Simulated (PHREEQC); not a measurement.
Part of a PHREEQC output (Pitzer model, pitzer.dat) (species under 1e-09 mol/kgw left out):

```
Initial solution 1.

-----------------------------Solution composition------------------------------

	Elements           Molality       Moles

	B                 4.900e-02   4.900e-02
	C(4)              2.044e-02   2.044e-02  Equilibrium with CO2(g)
	Cl                4.000e-03   4.000e-03
	K                 2.400e-02   2.400e-02
	Na                4.000e-03   4.000e-03

----------------------------Description of solution----------------------------

                                       pH  =   8.043      Charge balance
                                       pe  =   4.000
    Specific Conductance (µS/cm,  25°C)  = 2845
                        Density (g/cm³)  =   0.99998
                               Volume (L)  =   1.00551
                        Activity of water  =   0.998
                 Ionic strength (mol/kgw)  =   2.818e-02
                       Mass of water (kg)  =   1.000e+00
                 Total alkalinity (eq/kg)  =   2.400e-02
                       Total CO2 (mol/kg)  =   2.044e-02
                       Temperature (°C)  =  25.00
                  Electrical balance (eq)  =   1.071e-14
 Percent error, 100*(Cat-|An|)/(Cat+|An|)  =   0.00
                               Iterations  =  11
                         Gamma iterations  =   3
                      Osmotic coefficient  =   0.97074
                         Density of water  =   0.99704
                                  Total H  = 1.111809e+02
                                  Total O  = 5.571682e+01

----------------------------Distribution of species----------------------------

                                                    MacInnes  MacInnes
                                MacInnes       Log       Log       Log    mole V
   Species          Molality    Activity  Molality  Activity     Gamma  cm³/mol

   OH-             1.314e-06   1.115e-06    -5.881    -5.953    -0.071     -3.95
   H+              1.073e-08   9.059e-09    -7.969    -8.043    -0.074      0.00
   H2O             5.551e+01   9.982e-01     1.744    -0.001     0.000     18.07
B             4.900e-02
   B(OH)3          4.455e-02   4.424e-02    -1.351    -1.354    -0.003     39.23
   B(OH)4-         3.359e-03   2.812e-03    -2.474    -2.551    -0.077     (0)
   B3O3(OH)4-      3.537e-04   2.845e-04    -3.451    -3.546    -0.095     (0)
   B4O5(OH)4-2     7.460e-06   3.448e-06    -5.127    -5.462    -0.335     (0)
C(4)          2.044e-02
   HCO3-           1.993e-02   1.708e-02    -1.701    -1.767    -0.067     24.92
   CO2             3.392e-04   3.403e-04    -3.470    -3.468     0.001     34.43
   CO3-2           1.729e-04   8.634e-05    -3.762    -4.064    -0.302     -3.22
Cl            4.000e-03
   Cl-             4.000e-03   3.400e-03    -2.398    -2.468    -0.071     18.20
K             2.400e-02
   K+              2.400e-02   2.018e-02    -1.620    -1.695    -0.075      9.12
Na            4.000e-03
   Na+             4.000e-03   3.678e-03    -2.398    -2.434    -0.036     -1.29

------------------------------Saturation indices-------------------------------

  Phase               SI** log IAP   log K(298 K,   1 atm)

  Borax            -6.67      5.80   12.46  Na2(B4O5(OH)4):8H2O
  Boric_acid,s     -1.32     -1.35   -0.03  B(OH)3
  CO2(g)           -2.00     -3.47   -1.47  CO2	 Pressure   0.0 atm, phi 1.000
  H2O(g)           -1.50     -0.00    1.50  H2O
  Halite           -6.48     -4.90    1.58  NaCl
  K2B4O7:4H2O      -6.63      7.28   13.91  K2B4O7:4H2O
  Kalicinite       -3.86    -13.80   -9.94  KHCO3
  KB5O8:4H2O       -5.09     -0.42    4.67  KB5O8:4H2O
  NaB5O8:5H2O      -7.06     -1.16    5.89  NaB5O8:5H2O
  NaBO2:4H2O       -5.32      4.25    9.57  NaBO2:4H2O
  Nahcolite        -3.80    -14.54  -10.74  NaHCO3
  Natron           -8.12     -8.94   -0.82  Na2CO3:10H2O
  Sylvite          -5.06     -4.16    0.90  KCl
  Trona           -12.09    -23.48  -11.38  Na3H(CO3)2:2H2O

**For a gas, SI = log10(fugacity). Fugacity = pressure * phi / 1 atm.
  For ideal gases, phi = 1.
```

Q: What share of the C does its main species hold, and what mean charge does dissolved C carry?

A: HCO3- holds 97 % of the C; over all its species the charge per C is -0.99.

Precipitation was switched off in this run. Rows of some solids may be left out of the saturation table. The pe isn't typed and stays at its default of 4, so the indices of metals, sulfur and redox gases mean little. The printed conductance leaves out ions that have no diffusion coefficient in the database.
